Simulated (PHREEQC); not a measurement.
**Arsenic or selenium liquor: an equilibrium model**

Make-up at 25 °C: 0.0014 mol Na2HAsO4, 0.00012 mol H2SO4 and 0.0057 mol NaCl per kg of water. Closed to the air; pH follows from the charge balance.

All values are PHREEQC results (ion-association model, wateq4f.dat), not measurements.

Each row changes one thing in this solution. Precipitation was switched off in this run.

```tsv
case	pH	ionic strength (mol/kgw)	HAsO4-2 (mol/kgw)	H2AsO4- (mol/kgw)	NaSO4- (mol/kgw)	SI of Halite (NaCl)	SI of Mirabilite (Na2SO4:10H2O)
as made	7.71	0.00977	0.00116	0.000241	3.32e-6	-5.99	-7.22
H2SO4 from 0.00012 to 0.0012 mol/kgw	3.15	0.0104	1.64e-7	0.00124	3.12e-5	-5.99	-6.25
H2SO4 from 0.00012 to 2.4e-05 mol/kgw	8.44	0.00987	0.00135	5.24e-5	6.63e-7	-5.99	-7.92
NaCl from 0.0057 to 0.0114 mol/kgw	7.68	0.0155	0.00116	0.000241	5.01e-6	-5.48	-6.84
NaCl from 0.0057 to 0.00855 mol/kgw	7.69	0.0126	0.00116	0.000241	4.20e-6	-5.69	-7.01
0.0066 mol/kgw TMAH added	11.67	0.0185	0.000457	9.37e-9	2.94e-6	-6.01	-7.30
```

(CH3)4N+ isn't in the database: it is added as a free cation with an ion size of 4 Å.
